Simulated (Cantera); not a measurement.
A Cantera script and what it prints.

```python
import numpy as np
import cantera as ct

gas_names = """
    N2O O3
""".split()
cond_names = """
    Zr(a) Zr(b) Zr(L) ZrN(s) ZrN(L)
""".split()


# ... load() reads the species with a 1 bar reference pressure and builds the phases ...
species = {s.name: s for s in load("nasa_gas.yaml", gas_names) + load("nasa_condensed.yaml", cond_names)}
# Each term lists the table entries of one substance; the one whose range holds T is used.
reactions = {
    '6 Zr + 3 N2O(g) = 6 ZrN + O3(g)':
        [(-6, ['Zr(a)', 'Zr(b)', 'Zr(L)']), (-3, ['N2O']), (6, ['ZrN(s)', 'ZrN(L)']), (1, ['O3'])],
}


def pick(names, T):
    return next(species[n] for n in names if species[n].thermo.min_temp <= T <= species[n].thermo.max_temp)


results = []
for label, terms in reactions.items():
    print(label)
    print("     T/K   dH/kJ  dS/(J/K)   dG/kJ   log10 K")
    for T in [875, 975, 1075, 1175, 1275, 1375, 1475, 1575, 1675]:
        used = [(nu, pick(names, T)) for nu, names in terms]
        dH = sum(nu * s.thermo.h(T) for nu, s in used) / 1e6
        dS = sum(nu * s.thermo.s(T) for nu, s in used) / 1e3
        dG = dH - T * dS / 1e3
        logK = -dG * 1e6 / (ct.gas_constant * T * np.log(10))
        results.append((label, T, dH, dS, dG, logK, [s.name for _, s in used]))
        print(f"{T:8g} {dH:8.1f} {dS:8.1f} {dG:8.1f} {logK:8.2f}")
```

Result:

```
6 Zr + 3 N2O(g) = 6 ZrN + O3(g)
     T/K   dH/kJ  dS/(J/K)   dG/kJ   log10 K
     875  -2277.4   -389.8  -1936.3   115.59
     975  -2275.2   -387.4  -1897.5   101.65
    1075  -2273.3   -385.6  -1858.8    90.32
    1175  -2294.9   -404.6  -1819.5    80.88
    1275  -2290.9   -401.3  -1779.2    72.89
    1375  -2286.8   -398.3  -1739.2    66.07
    1475  -2282.7   -395.3  -1699.6    60.19
    1575  -2278.5   -392.6  -1660.2    55.06
    1675  -2274.2   -390.0  -1621.0    50.55
```

Cantera with NASA thermochemical tables; ideal gases at 1 bar, condensed phases pure. ZrN: taken at fixed stoichiometry. Condensed species are held in their standard states even where they would react or evaporate.
